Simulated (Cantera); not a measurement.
Input (Python, Cantera) and output of one run.

```python
import numpy as np
import cantera as ct

gas_names = [...]  # 169 gases of nasa_gas.yaml made of C, H, N, O
cond_names = """
    C(gr) C6H6(L) C7H8(L) C8H18(L),n-octa H2O(s) H2O(L)
""".split()


# ... load() reads the species with a 1 bar reference pressure and builds the phases ...
atoms = {
    'CH4': {'C': 1, 'H': 4},
    'CO2': {'C': 1, 'O': 2},
    'N2': {'N': 2},
}
top_T = {'C(gr)': 4500}  # K; cautious upper limits of use, not melting points


# ... equilibrate(T, P, feed) seeds the gas with the atoms and calls Mixture.equilibrate('TP', solver="vcs", rtol=1e-11, max_steps=5000) ...
results = []
feed = {'CH4': 1, 'CO2': 0.4, 'N2': 2.5}  # mol
P = 1200  # Pa
for T in [3000, 3250, 3500, 3750, 4000, 4250, 4500, 4750, 5000]:
    mix = equilibrate(T, P, feed)
    results.append((T, P, feed, dict(zip(mix.species_names, mix.species_moles))))

top = {s: max(r[3][s] / sum(r[3][g] for g in gas_names) for r in results) for s in gas_names}
cols = sorted((s for s in top if top[s] > 0.001), key=lambda s: -top[s])[:6]
seen = [c for c in cond_names if any(r[3].get(c, 0) > 1e-12 for r in results)]
print("log10 of partial pressures in bar; condensed amounts in mol")
print(f"{'T/K':>10s}" + "".join(f"{s[:9]:>10s}" for s in cols + seen))
for T, P, feed, n in results:
    ng = sum(n[g] for g in gas_names)
    print(f"{T:10.4g}" + "".join(f"{np.log10(max(n[s] / ng * P / 1e5, 1e-99)):10.3f}" for s in cols)
          + "".join(f"{n.get(c, 0):10.4g}" for c in seen))
```

It prints:

```
log10 of partial pressures in bar; condensed amounts in mol
       T/K         H        N2         N        CO        H2         C
      3000    -2.320    -2.381    -6.047    -2.851    -3.037    -4.432
      3250    -2.240    -2.408    -5.413    -2.882    -3.492    -3.843
      3500    -2.218    -2.423    -4.866    -2.899    -3.978    -3.445
      3750    -2.215    -2.430    -4.388    -2.908    -4.432    -3.235
      4000    -2.216    -2.434    -3.968    -2.913    -4.838    -3.146
      4250    -2.219    -2.444    -3.600    -2.918    -5.200    -3.105
      4500    -2.225    -2.465    -3.278    -2.927    -5.528    -3.084
      4750    -2.235    -2.507    -3.001    -2.947    -5.832    -3.068
      5000    -2.252    -2.580    -2.769    -2.998    -6.121    -3.037
```

Method: chemical equilibrium by Gibbs-energy minimisation in Cantera with the NASA 1993 tables (ideal gas, pure condensed phases).
